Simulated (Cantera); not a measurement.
Input: 1 mol SiH₂Cl₂, 0.45 mol C₃H₈, 50 mol H₂, 0.18 mol HCl.

These are equilibrium values from Cantera (NASA tables, ideal gas, pure condensed phases), not measurements of a reactor. Candidate condensed phases: C, C₆H₆, C₇H₈, C₈H₁₈, Si, SiC; 109 gas species. The tables' values for SiCl₃ are old estimates. Kinetics and transport are ignored.

Task: What condenses at these points (T in K, P in Pa): (2323, 14000); (2473, 5200); (2173, 720); (1573, 100); (1573, 720); (2023, 270)?

Result: 
```
T (K)  P in Pa  condensed phases  Si condensed (%)
-----  -------  ----------------  ----------------
2323     14000               SiC              86.2
2473      5200                 C               0.0
2173       720           C + SiC              70.6
1573       100           C + SiC              99.7
1573       720           C + SiC              99.7
2023       270           C + SiC              90.5
```
